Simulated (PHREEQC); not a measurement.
0.92 mol of Quartz (SiO2) reacts with 1 kg of water at 25 °C by the database's rate law, with 40 m² per mol, salt factor 1. O2 is buffered at 0.21 atm. CO2 is held at log p = -2.5 (atm). No other solid was allowed to form.

The numbers come from PHREEQC with the ion-association model, phreeqc.dat.

Task: Predict dissolved Si (mol/kgw), SI of Quartz at time (s) = 100000, 631000, 1580000, 6310000.

Result: 
```csv
time (s),dissolved Si (mol/kgw),SI of Quartz
100000,7.47e-8,-3.15
631000,4.70e-7,-2.35
1580000,1.17e-6,-1.95
6310000,4.61e-6,-1.36
```

Complexes and solids missing from the database can't appear.
